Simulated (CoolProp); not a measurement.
Values from CoolProp's reference Helmholtz-energy equation of state, Akasaka 2012.

For CF3OCH3 (HFE-143m), give the phase and the density (kg/m³), speed of sound (m/s), Joule-Thomson coefficient (K/MPa) at 393.8 K and 554 kPa; 393.8 K and 4430 kPa.


- 393.8 K and 554 kPa: gas; density 17.8, speed of sound 181, Joule-Thomson coefficient 9.91
- 393.8 K and 4430 kPa: supercritical; density 327, speed of sound 107, Joule-Thomson coefficient 12.8
